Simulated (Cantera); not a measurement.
# Reactions in the system Cl-H-Li-N

Cantera with NASA thermochemical tables; ideal gases at 1 bar, condensed phases pure. Values are per mole of reaction as written; species without (g) are pure solids or liquids, kept so even where they would boil at 1 bar.

N(g) + 3 Li(g) + 4 HCl(g) ⇌ NH₄Cl + 3 LiCl

```csv
T (K),ΔH° (kJ),ΔS° (J/K),ΔG° (kJ),log10 K
475,-2107.9,-1013.0,-1626.7,178.88
525,-2105.3,-1008.0,-1576.2,156.82
575,-2102.4,-1002.6,-1525.9,138.62
625,-2099.1,-997.0,-1475.9,123.35
675,-2095.3,-991.3,-1426.2,110.36
725,-2091.2,-985.3,-1376.8,99.19
```
